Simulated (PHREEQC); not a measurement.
PHREEQC input (Pitzer model, pitzer.dat):

```
SOLUTION 1
  temp 65
  units mol/kgw
  pH 7 charge
  S(6) 0.82
  Mg 0.82
  Cl 2.4
  Na 2.4
END
```

Output (species under 1e-08 mol/kgw left out):

```
Initial solution 1.

-----------------------------Solution composition------------------------------

	Elements           Molality       Moles

	Cl                2.400e+00   2.400e+00
	Mg                8.200e-01   8.200e-01
	Na                2.400e+00   2.400e+00
	S(6)              8.200e-01   8.200e-01

----------------------------Description of solution----------------------------

                                       pH  =   5.763      Charge balance
                                       pe  =   4.000
    Specific Conductance (µS/cm,  65°C)  = 238254
                        Density (g/cm³)  =   1.14896
                               Volume (L)  =   1.07834
                        Activity of water  =   0.887
                 Ionic strength (mol/kgw)  =   5.680e+00
                       Mass of water (kg)  =   1.000e+00
                 Total alkalinity (eq/kg)  =   4.538e-14
                       Temperature (°C)  =  65.00
                  Electrical balance (eq)  =   3.351e-11
 Percent error, 100*(Cat-|An|)/(Cat+|An|)  =   0.00
                               Iterations  =  13
                         Gamma iterations  =   5
                      Osmotic coefficient  =   1.03128
                         Density of water  =   0.98054
                                  Total H  = 1.110125e+02
                                  Total O  = 5.878623e+01

----------------------------Distribution of species----------------------------

                                                    MacInnes  MacInnes
                                MacInnes       Log       Log       Log    mole V
   Species          Molality    Activity  Molality  Activity     Gamma  cm³/mol

   H+              1.224e-06   1.726e-06    -5.912    -5.763     0.149      0.00
   OH-             3.022e-07   6.459e-08    -6.520    -7.190    -0.670      5.36
   H2O             5.551e+01   8.872e-01     1.744    -0.052     0.000     18.37
Cl            2.400e+00
   Cl-             2.400e+00   1.498e+00     0.380     0.176    -0.205     20.34
Mg            8.200e-01
   Mg+2            8.200e-01   2.636e-01    -0.086    -0.579    -0.493    -19.17
   MgOH+           1.020e-05   4.568e-06    -4.991    -5.340    -0.349     (0)
Na            2.400e+00
   Na+             2.400e+00   2.132e+00     0.380     0.329    -0.051      1.64
S(6)          8.200e-01
   SO4-2           8.200e-01   9.820e-03    -0.086    -2.008    -1.922     26.18
   HSO4-           9.282e-06   5.257e-06    -5.032    -5.279    -0.247     43.72

------------------------------Saturation indices-------------------------------

  Phase               SI** log IAP   log K(338 K,   1 atm)

  Bischofite       -4.64     -0.54    4.10  MgCl2:6H2O
  Brucite          -4.50    -14.96  -10.46  Mg(OH)2
  Epsomite         -1.33     -2.95   -1.63  MgSO4:7H2O
  H2O(g)           -0.66     -0.05    0.61  H2O
  Halite           -1.11      0.50    1.62  NaCl
  Hexahydrite      -1.22     -2.90   -1.68  MgSO4:6H2O
  Kieserite        -1.52     -2.64   -1.12  MgSO4:H2O
  Leonhardite      -1.91     -2.79   -0.89  MgSO4:4H2O
  MgCl2_2H2O      -11.95     -0.33   11.62  MgCl2:2H2O
  MgCl2_4H2O       -6.61     -0.44    6.17  MgCl2:4H2O
  Mirabilite       -1.85     -1.87   -0.02  Na2SO4:10H2O
  Pentahydrite     -1.56     -2.85   -1.28  MgSO4:5H2O
  Thenardite       -0.85     -1.35   -0.50  Na2SO4

**For a gas, SI = log10(fugacity). Fugacity = pressure * phi / 1 atm.
  For ideal gases, phi = 1.
```

Precipitation was switched off in this run. At this temperature some constants are extrapolated from 25 °C, and those without enthalpy data are left unchanged. Rows of some solids may be left out of the saturation table. The pe isn't typed and stays at its default of 4, so the indices of metals, sulfur and redox gases mean little. Solids whose constants lack an enthalpy keep their 25 °C log K in the table.
